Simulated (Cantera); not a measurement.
What does this Cantera script print?

```python
import numpy as np
import cantera as ct

gas = ct.Solution("gri30.yaml")
gas.TPX = 1325, 100000, {'C2H4': 0.0044, 'O2': 0.052, 'N2': 1}
reactor = ct.IdealGasConstPressureReactor(gas, energy="off", clone=False)
net = ct.ReactorNet([reactor])
net.rtol, net.atol = 1e-08, 1e-18
show = ['C2H4', 'O2', 'H2', 'N2O', 'OH']
times = np.geomspace(2e-05, 100, 15)

steps = ct.SolutionArray(gas, extra=["t"])
rows = []
print(f"{'t/s':>10s}{'T/K':>9s}{'P/Pa':>11s}" + "".join(f"{s:>11s}" for s in show))
for t in times:
    while net.time < t:
        t_next = net.step()
        steps.append(gas.state, t=t_next)
    rows.append([np.interp(t, steps.t, y) for y in (steps.T, steps.P, *steps(*show).X.T)])
    print(f"{t:10.3e}{rows[-1][0]:9.1f}{rows[-1][1]:11.4g}" + "".join(f"{x:11.3e}" for x in rows[-1][2:]))
rate = np.gradient(steps.T, steps.t)
print("integrator steps:", len(steps.t))
if steps.T.max() > steps.T[0] + 200:
    print(f"time of steepest temperature rise: {steps.t[rate.argmax()]:.4e} s")
gas.TPX = 1325, 100000, {'C2H4': 0.0044, 'O2': 0.052, 'N2': 1}
gas.equilibrate("TP")
print(f"equilibrium (TP): T = {gas.T:.1f} K  " + "  ".join(f"{s} {gas[s].X[0]:.3e}" for s in show))
```

Result:

```
       t/s      T/K       P/Pa       C2H4         O2         H2        N2O         OH
 2.000e-05   1325.0      1e+05  4.165e-03  4.922e-02  2.653e-08  4.678e-15  2.068e-11
 6.019e-05   1325.0      1e+05  4.165e-03  4.922e-02  8.000e-08  1.643e-14  3.123e-10
 1.811e-04   1325.0      1e+05  4.163e-03  4.922e-02  4.073e-07  2.495e-12  2.449e-07
 5.452e-04   1325.0      1e+05  2.182e-09  3.921e-02  2.656e-04  9.207e-08  3.738e-04
 1.641e-03   1325.0      1e+05  1.983e-24  3.778e-02  5.790e-05  4.522e-07  2.052e-04
 4.938e-03   1325.0      1e+05  7.718e-20  3.699e-02  1.464e-05  7.033e-07  1.047e-04
 1.486e-02   1325.0      1e+05 -2.779e-31  3.676e-02  2.331e-06  8.508e-07  4.464e-05
 4.472e-02   1325.0      1e+05  1.516e-29  3.673e-02  3.054e-07  8.678e-07  1.728e-05
 1.346e-01   1325.0      1e+05  4.804e-28  3.673e-02  4.377e-08  7.197e-07  6.923e-06
 4.051e-01   1325.0      1e+05  2.932e-30  3.673e-02  1.053e-08  3.720e-07  3.522e-06
 1.219e+00   1325.0      1e+05  2.480e-29  3.673e-02  6.228e-09  5.931e-08  2.696e-06
 3.669e+00   1325.0      1e+05 -3.437e-35  3.673e-02  5.870e-09  1.544e-08  2.611e-06
 1.104e+01   1325.0      1e+05  3.127e-39  3.673e-02  5.869e-09  1.535e-08  2.611e-06
 3.323e+01   1325.0      1e+05  1.482e-39  3.673e-02  5.869e-09  1.535e-08  2.611e-06
 1.000e+02   1325.0      1e+05  1.688e-40  3.673e-02  5.869e-09  1.535e-08  2.611e-06
integrator steps: 2228
equilibrium (TP): T = 1325.0 K  C2H4 1.814e-55  O2 3.662e-02  H2 5.878e-09  N2O 1.534e-08  OH 2.609e-06
```

Detailed kinetics in Cantera: GRI-Mech 3.0 (53 species, 325 reactions). GRI-Mech 3.0 was tuned for natural gas; its chemistry of ethylene as a main component is partial and can be far from experiment.
